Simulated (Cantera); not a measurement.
A freely propagating, adiabatic, planar premixed flame of C2H6 : O2 : N2 = 1 : 3.54 : 11.3 (molar parts), equivalence ratio 0.99, unburnt at 548 K and 0.316 atm; mixture-averaged transport, grid criteria slope 0.08 and curve 0.16, no radiation.

Computed with Cantera and GRI-Mech 3.0 (53 species, 325 reactions). Burning velocities carry a grid error of a few per cent, more on coarse grids.

What does this change do: N2 11.3 to 14 parts?


| quantity | before | after |
|---|---|---|
| laminar burning velocity | 167 cm/s | 129 cm/s |
| thermal thickness | 0.715 mm | 0.875 mm |
| peak x(CH2CO) | 0.00103 | 0.000793 |
| peak x(C2H4) | 0.00596 | 0.00503 |
| peak x(CH3) | 0.00590 | 0.00431 |
| peak x(H2) | 0.0296 | 0.0245 |

What does this change do: 1.3 parts H2O added?


| quantity | before | after |
|---|---|---|
| laminar burning velocity | 167 cm/s | 145 cm/s |
| thermal thickness | 0.715 mm | 0.822 mm |
| peak x(CH2CO) | 0.00103 | 0.000891 |
| peak x(C2H4) | 0.00596 | 0.00566 |
| peak x(CH3) | 0.00590 | 0.00487 |
| peak x(H2) | 0.0296 | 0.0296 |
